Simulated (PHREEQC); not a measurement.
0.031 g of hydrous ferric oxide (600 m²/g; 0.2 weak and 0.005 strong sites per Fe, Dzombak-Morel constants, diffuse double layer) in 1 kg of water with 0.01 mol/kgw of an inert sodium salt and 2.6e-05 mol Na2SO4, 8.1e-05 mol MgCl2 and 2.6e-05 mol ZnCl2, at 25 °C; the pH is set by adding NaOH or the inert anion's acid. Oxygen is held at 0.21 atm. CO2 from the air is kept out. Nothing may precipitate in this run.

Base run: PHREEQC, ion-association model, wateq4f.dat. Each further column changes one thing. The table gives Zn sorbed (%).

```json
[
 {"pH": "3", "base": "0.0", "no electrostatic term (-no_edl)": "0.0", "background salt from 0.01 to 0.001 mol/kgw": "0.0", "oxide from 0.031 to 0.15 g/kgw": "0.0", "0.0003 mol/kgw ZnSO4 added": "0.0"},
 {"pH": "4", "base": "0.0", "no electrostatic term (-no_edl)": "0.0", "background salt from 0.01 to 0.001 mol/kgw": "0.0", "oxide from 0.031 to 0.15 g/kgw": "0.0", "0.0003 mol/kgw ZnSO4 added": "0.0"},
 {"pH": "5.5", "base": "2.0", "no electrostatic term (-no_edl)": "3.3", "background salt from 0.01 to 0.001 mol/kgw": "2.3", "oxide from 0.031 to 0.15 g/kgw": "…", "0.0003 mol/kgw ZnSO4 added": "0.6"},
 {"pH": "6.5", "base": "10.2", "no electrostatic term (-no_edl)": "22.0", "background salt from 0.01 to 0.001 mol/kgw": "10.9", "oxide from 0.031 to 0.15 g/kgw": "41.4", "0.0003 mol/kgw ZnSO4 added": "4.5"},
 {"pH": "7.5", "base": "53.0", "no electrostatic term (-no_edl)": "…", "background salt from 0.01 to 0.001 mol/kgw": "54.4", "oxide from 0.031 to 0.15 g/kgw": "93.9", "0.0003 mol/kgw ZnSO4 added": "11.0"},
 {"pH": "8.5", "base": "88.0", "no electrostatic term (-no_edl)": "96.6", "background salt from 0.01 to 0.001 mol/kgw": "…", "oxide from 0.031 to 0.15 g/kgw": "99.6", "0.0003 mol/kgw ZnSO4 added": "…"},
 {"pH": "10", "base": "25.1", "no electrostatic term (-no_edl)": "24.4", "background salt from 0.01 to 0.001 mol/kgw": "22.6", "oxide from 0.031 to 0.15 g/kgw": "…", "0.0003 mol/kgw ZnSO4 added": "7.5"},
 {"pH": "11", "base": "4.9", "no electrostatic term (-no_edl)": "3.9", "background salt from 0.01 to 0.001 mol/kgw": "4.7", "oxide from 0.031 to 0.15 g/kgw": "98.0", "0.0003 mol/kgw ZnSO4 added": "0.8"}
]
```

Task: Fill in the missing entries.

Result: 
- 5.5, oxide from 0.031 to 0.15 g/kgw: 7.4
- 7.5, no electrostatic term (-no_edl): 86.7
- 8.5, background salt from 0.01 to 0.001 mol/kgw: 87.7
- 8.5, 0.0003 mol/kgw ZnSO4 added: 11.7
- 10, oxide from 0.031 to 0.15 g/kgw: 99.3

In at least one series the solution becomes supersaturated in solids that the run did not let form, among them Brucite, Zn(OH)2-e. The oxide is taken as insoluble; below pH 4 it would dissolve.
